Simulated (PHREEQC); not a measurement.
**Hard or scaling water (model solution)**

Make-up at 25 °C: 0.0052 mol/kgw BaCl2, 5.5e-05 mol/kgw Na2SO4 and 0.00075 mol/kgw KCl. Closed to the air; pH follows from the charge balance.

Model: ion-association model, phreeqc.dat, run in PHREEQC.

No solid was allowed to form.

Question: Estimate the specific conductance.

Answer: specific conductance 1390 µS/cm.

Question: In which forms is S present?

Answer: SO4-2 51 %, BaSO4 48 % of the S.

Saturation is exceeded, for instance for Barite; the values hold only as long as no solid forms.
